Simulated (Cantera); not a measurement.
Cantera run:

```python
import numpy as np
import cantera as ct

gas_names = """
    O
""".split()
cond_names = """
    NbO(s) NbO(L) NbO2(I) NbO2(II) NbO2(III) NbO2(L)
""".split()


def load(file, names, dense=False):
    # The tables refer to 1 bar. Condensed volumes are neglected.
    table = {s.name: s for s in ct.Species.list_from_file(file)}
    out = []
    for n in names:
        d = dict(table[n].input_data)
        d["thermo"] = dict(d["thermo"], **{"reference-pressure": 1e5})
        if dense:
            d["equation-of-state"] = {"model": "constant-volume", "density": "1e6 g/cm^3"}
        out.append(ct.Species.from_dict(d))
    return out


species = {s.name: s for s in load("nasa_gas.yaml", gas_names) + load("nasa_condensed.yaml", cond_names)}
# Each term lists the table entries of one substance; the one whose range holds T is used.
reactions = {
    'NbO + O(g) = NbO2':
        [(-1, ['NbO(s)', 'NbO(L)']), (-1, ['O']), (1, ['NbO2(I)', 'NbO2(II)', 'NbO2(III)', 'NbO2(L)'])],
}


def pick(names, T):
    return next(species[n] for n in names if species[n].thermo.min_temp <= T <= species[n].thermo.max_temp)


results = []
for label, terms in reactions.items():
    print(label)
    print("     T/K   dH/kJ  dS/(J/K)   dG/kJ   log10 K")
    for T in [998, 1073, 1148, 1223, 1298, 1373, 1448, 1523]:
        used = [(nu, pick(names, T)) for nu, names in terms]
        dH = sum(nu * s.thermo.h(T) for nu, s in used) / 1e6
        dS = sum(nu * s.thermo.s(T) for nu, s in used) / 1e3
        dG = dH - T * dS / 1e3
        logK = -dG * 1e6 / (ct.gas_constant * T * np.log(10))
        results.append((label, T, dH, dS, dG, logK, [s.name for _, s in used]))
        print(f"{T:8g} {dH:8.1f} {dS:8.1f} {dG:8.1f} {logK:8.2f}")
```

It prints:

```
NbO + O(g) = NbO2
     T/K   dH/kJ  dS/(J/K)   dG/kJ   log10 K
     998   -621.0   -149.0   -472.4    24.72
    1073   -619.8   -147.8   -461.3    22.45
    1148   -615.0   -143.4   -450.4    20.49
    1223   -613.8   -142.4   -439.7    18.78
    1298   -613.2   -141.9   -429.0    17.26
    1373   -612.6   -141.4   -418.4    15.92
    1448   -612.1   -141.1   -407.8    14.71
    1523   -611.6   -140.8   -397.2    13.62
```

Standard-state values (1 bar) from the NASA 1993 polynomials, evaluated with Cantera. NbO: taken at fixed stoichiometry. Condensed species are held in their standard states even where they would react or evaporate.
